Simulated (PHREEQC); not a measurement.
Part of a PHREEQC output (ion-association model, phreeqc.dat) (species under 1e-09 mol/kgw left out):

```
Initial solution 1.

-----------------------------Solution composition------------------------------

	Elements           Molality       Moles

	Mg                1.100e-01   1.100e-01
	Mn(2)             8.500e-04   8.500e-04
	S(6)              4.509e-01   4.509e-01

----------------------------Description of solution----------------------------

                                       pH  =   0.604      Charge balance
                                       pe  =   4.000
    Specific Conductance (µS/cm,  25°C)  = 99599
                        Density (g/cm³)  =   1.02902
                               Volume (L)  =   1.01720
                        Activity of water  =   0.986
                 Ionic strength (mol/kgw)  =   5.872e-01
                       Mass of water (kg)  =   1.000e+00
                 Total alkalinity (eq/kg)  =  -6.800e-01
                       Temperature (°C)  =  25.00
                  Electrical balance (eq)  =   9.448e-11
 Percent error, 100*(Cat-|An|)/(Cat+|An|)  =   0.00
                               Iterations  =  10
                                  Total H  = 1.116924e+02
                                  Total O  = 5.730962e+01

----------------------------Distribution of species----------------------------

                                               Log       Log       Log    mole V
   Species          Molality    Activity  Molality  Activity     Gamma  cm³/mol

   H+              3.280e-01   2.490e-01    -0.484    -0.604    -0.120      0.00
   H2O             5.551e+01   9.856e-01     1.744    -0.006     0.000     18.07
Mg            1.100e-01
   Mg+2            6.719e-02   1.946e-02    -1.173    -1.711    -0.538    -20.48
   MgSO4           4.281e-02   4.901e-02    -1.368    -1.310     0.059      5.84
Mn(2)         8.500e-04
   Mn+2            6.081e-04   1.450e-04    -3.216    -3.839    -0.623    -16.50
   MnSO4           2.419e-04   2.769e-04    -3.616    -3.558     0.059     22.54
S(6)          4.509e-01
   HSO4-           3.520e-01   2.601e-01    -0.453    -0.585    -0.131     40.92
   SO4-2           5.582e-02   1.074e-02    -1.253    -1.969    -0.716     17.28
   MgSO4           4.281e-02   4.901e-02    -1.368    -1.310     0.059      5.84
   MnSO4           2.419e-04   2.769e-04    -3.616    -3.558     0.059     22.54

------------------------------Saturation indices-------------------------------

  Phase               SI** log IAP   log K(298 K,   1 atm)

  H2(g)            -9.26    -12.36   -3.10  H2
  H2O(g)           -1.51     -0.01    1.50  H2O
  Hausmannite     -59.74      1.29   61.03  Mn3O4
  Manganite       -23.38      1.96   25.34  MnOOH
  O2(g)           -64.79    -67.68   -2.89  O2
  Pyrochroite     -17.84     -2.64   15.20  Mn(OH)2
  Pyrolusite      -34.82      6.56   41.38  MnO2:H2O

**For a gas, SI = log10(fugacity). Fugacity = pressure * phi / 1 atm.
  For ideal gases, phi = 1.
```

Q: What share of the S does its main species hold, and what mean charge does dissolved S carry?

A: HSO4- holds 78 % of the S; over all its species the charge per S is -1.03.

Precipitation was switched off in this run. Species that the database lacks are ignored. Rows of some solids may be left out of the saturation table. The pe isn't typed and stays at its default of 4, so the indices of metals, sulfur and redox gases mean little.
